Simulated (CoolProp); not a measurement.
A single-stage vapour-compression cycle with the fluid: evaporating at 287.15 K (dew point), condensing at 308.15 K (bubble point), superheat 10 K, subcooling 0 K, compressor efficiency 0.7, no pressure losses. The same conditions are run with several fluids, on thermodynamics alone (safety and materials aside).

Values from CoolProp's reference Helmholtz-energy equation of state of each fluid (dimethyl ether: Wu 2011; acetone: Lemmon 2006; propane: Lemmon 2009; CH3F (R41): Lemmon 2006; hydrogen chloride: Thol 2018; R143a: Lemmon and Jacobsen 2000).

### Question
Rank dimethyl ether, acetone, propane, CH3F (R41), hydrogen chloride, R143a by cooling COP, highest first.

### Answer
acetone (8.99), dimethyl ether (8.69), propane (8.36), R143a (7.96), hydrogen chloride (6.75), CH3F (R41) (6.38)

| fluid | pressure ratio | discharge temperature (K) | refrigerating effect (kJ/kg) | volumetric capacity (kJ/m³) |
|---|---|---|---|---|
| dimethyl ether | 1.84 | 330.8 | 381 | 3290 |
| acetone | 2.49 | 340.3 | 514 | 230 |
| propane | 1.71 | 325.3 | 316 | 4600 |
| CH3F (R41) | 1.64 | 339.3 | 240 | 13900 |
| hydrogen chloride | 1.61 | 345.9 | 241 | 17900 |
| R143a | 1.73 | 325.2 | 150 | 5840 |
